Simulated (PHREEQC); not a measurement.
PHREEQC input (ion-association model, wateq4f.dat):

```
SOLUTION 1
  temp 5
  units mol/kgw
  pH 7 charge
  S(6) 0.28
  Na 0.28
  K 5.6e-05
END
```

Output (species under 1e-08 mol/kgw left out):

```
Initial solution 1.

-----------------------------Solution composition------------------------------

	Elements           Molality       Moles

	K                 5.600e-05   5.600e-05
	Na                2.800e-01   2.800e-01
	S(6)              2.800e-01   2.800e-01

----------------------------Description of solution----------------------------

                                       pH  =   1.059      Charge balance
                                       pe  =   4.000
                        Activity of water  =   0.989
                 Ionic strength (mol/kgw)  =   4.602e-01
                       Mass of water (kg)  =   1.000e+00
                 Total alkalinity (eq/kg)  =  -2.799e-01
                       Temperature (°C)  =   5.00
                  Electrical balance (eq)  =  -3.577e-13
 Percent error, 100*(Cat-|An|)/(Cat+|An|)  =  -0.00
                               Iterations  =   8
                                  Total H  = 1.112924e+02
                                  Total O  = 5.662622e+01

----------------------------Distribution of species----------------------------

                                               Log       Log       Log    mole V
   Species          Molality    Activity  Molality  Activity     Gamma  cm³/mol

   H+              1.129e-01   8.720e-02    -0.947    -1.059    -0.112      0.00
   H2O             5.551e+01   9.889e-01     1.744    -0.005     0.000     18.02
K             5.600e-05
   K+              5.138e-05   3.377e-05    -4.289    -4.471    -0.182     (0)
   KSO4-           4.620e-06   3.248e-06    -5.335    -5.488    -0.153     (0)
Na            2.800e-01
   Na+             2.571e-01   1.848e-01    -0.590    -0.733    -0.144     (0)
   NaSO4-          2.287e-02   1.608e-02    -1.641    -1.794    -0.153     (0)
S(6)          2.800e-01
   HSO4-           1.670e-01   1.134e-01    -0.777    -0.945    -0.168     (0)
   SO4-2           9.010e-02   1.990e-02    -1.045    -1.701    -0.656     (0)
   NaSO4-          2.287e-02   1.608e-02    -1.641    -1.794    -0.153     (0)
   KSO4-           4.620e-06   3.248e-06    -5.335    -5.488    -0.153     (0)

------------------------------Saturation indices-------------------------------

  Phase               SI** log IAP   log K(278 K,   1 atm)

  H2(g)           -10.12    -13.18   -3.06  H2
  H2O(g)           -2.07     -0.00    2.06  H2O
  Mirabilite       -1.10     -3.22   -2.11  Na2SO4:10H2O
  O2(g)           -70.24    -72.96   -2.71  O2
  Thenardite       -3.02     -3.17   -0.15  Na2SO4

**For a gas, SI = log10(fugacity). Fugacity = pressure * phi / 1 atm.
  For ideal gases, phi = 1.
```

No solid was allowed to form. At this temperature some constants are extrapolated from 25 °C, and those without enthalpy data are left unchanged. Rows of some solids may be left out of the saturation table. The pe isn't typed and stays at its default of 4, so the indices of metals, sulfur and redox gases mean little. Solids whose constants lack an enthalpy keep their 25 °C log K in the table.
